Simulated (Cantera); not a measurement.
Thermodynamics of silicon carbide growth, feed SiH4 + C3H8 + H2

Input: 1 mol SiH4, 0.0096 mol C3H8, 27 mol H2.

Method: chemical equilibrium by Gibbs-energy minimisation in Cantera with the NASA 1993 tables (ideal gas, pure condensed phases). Candidate condensed phases: C, C6H6, C7H8, C8H18, Si, SiC; 87 gas species. Mutual solubility and eutectic melting of coexisting phases are not modelled. Kinetics and transport are ignored.

Task: Map the stable condensed phases over T = 2098, 2123, 2148, 2173, 2198, 2223, 2248, 2273, 2298, 2323, 2348, 2373 K and P in Pa = 100, 220, 460, 1000, 2200, 4600, 10000, 22000, 46000, 100000.

Result: 
```
T in K \ P in Pa
            100    220    460   1000   2200   4600  10000  22000  46000 100000
   2373       A      A      A      A      A      A      B      B      C      C
   2348       A      A      A      A      A      A      B      C      C      C
   2323       A      A      A      A      A      B      B      C      C      C
   2298       A      A      A      A      A      B      C      C      C      C
   2273       A      A      A      A      A      B      C      C      C      C
   2248       A      A      A      A      B      B      C      C      C      C
   2223       A      A      A      A      B      C      C      C      C      C
   2198       A      A      A      A      B      C      C      C      C      C
   2173       A      A      A      A      C      C      C      C      C      C
   2148       A      A      A      B      C      C      C      C      C      C
   2123       A      A      A      C      C      C      C      C      C      C
   2098       A      A      B      C      C      C      C      C      C      C
```
A: gas only; B: Si; C: Si + SiC.
